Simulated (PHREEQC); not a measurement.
PHREEQC input (ion-association model, phreeqc.dat):

```
SOLUTION 1
  temp 90
  units mmol/kgw
  pH 7 charge
  S(6) 23.5
  Cu(2) 23.5
END
```

Output:

```
Initial solution 1.

-----------------------------Solution composition------------------------------

	Elements           Molality       Moles

	Cu(2)             2.350e-02   2.350e-02
	S(6)              2.350e-02   2.350e-02

----------------------------Description of solution----------------------------

                                       pH  =   4.170      Charge balance
                                       pe  =   4.000
    Specific Conductance (µS/cm,  90°C)  = 7710
                        Density (g/cm³)  =   0.96893
                               Volume (L)  =   1.03594
                        Activity of water  =   0.999
                 Ionic strength (mol/kgw)  =   5.563e-02
                       Mass of water (kg)  =   1.000e+00
                 Total alkalinity (eq/kg)  =  -1.144e-12
                       Temperature (°C)  =  90.00
                  Electrical balance (eq)  =   9.882e-11
 Percent error, 100*(Cat-|An|)/(Cat+|An|)  =   0.00
                               Iterations  =   9
                                  Total H  = 1.110131e+02
                                  Total O  = 5.560055e+01

----------------------------Distribution of species----------------------------

                                               Log       Log       Log    mole V
   Species          Molality    Activity  Molality  Activity     Gamma  cm³/mol

   H+              8.124e-05   6.755e-05    -4.090    -4.170    -0.080      0.00
   OH-             7.465e-09   5.825e-09    -8.127    -8.235    -0.108     -4.78
   H2O             5.551e+01   9.994e-01     1.744    -0.000     0.000     18.66
Cu(2)         2.350e-02
   Cu+2            1.374e-02   5.826e-03    -1.862    -2.235    -0.373    -27.97
   CuSO4           9.425e-03   9.546e-03    -2.026    -2.020     0.006     17.28
   Cu2(OH)2+2      1.663e-04   6.503e-05    -3.779    -4.187    -0.408     (0)
   CuOH+           1.096e-06   8.620e-07    -5.960    -6.064    -0.104     (0)
   Cu(OH)2         2.631e-08   2.665e-08    -7.580    -7.574     0.006     (0)
   Cu(OH)3-        3.004e-17   2.375e-17   -16.522   -16.624    -0.102     (0)
   Cu(OH)4-2       1.793e-25   7.012e-26   -24.747   -25.154    -0.408     (0)
H(0)          3.749e-20
   H2              1.874e-20   1.899e-20   -19.727   -19.722     0.006     28.57
O(0)          3.806e-36
   O2              1.903e-36   1.927e-36   -35.721   -35.715     0.006     33.54
S(6)          2.350e-02
   SO4-2           1.382e-02   5.551e-03    -1.859    -2.256    -0.396     15.47
   CuSO4           9.425e-03   9.546e-03    -2.026    -2.020     0.006     17.28
   HSO4-           2.524e-04   1.996e-04    -3.598    -3.700    -0.102     41.41

------------------------------Saturation indices-------------------------------

  Phase               SI** log IAP   log K(363 K,   1 atm)

  H2(g)           -16.61    -19.72   -3.12  H2
  H2O(g)           -0.16     -0.00    0.16  H2O
  O2(g)           -32.60    -35.72   -3.11  O2

**For a gas, SI = log10(fugacity). Fugacity = pressure * phi / 1 atm.
  For ideal gases, phi = 1.
```

Precipitation was switched off in this run. Away from 25 °C the constants follow the database's enthalpies or fits; those with neither stay at their 25 °C values. Rows of some solids may be left out of the saturation table. The pe isn't typed and stays at its default of 4, so the indices of metals, sulfur and redox gases mean little. Solids whose constants lack an enthalpy keep their 25 °C log K in the table.
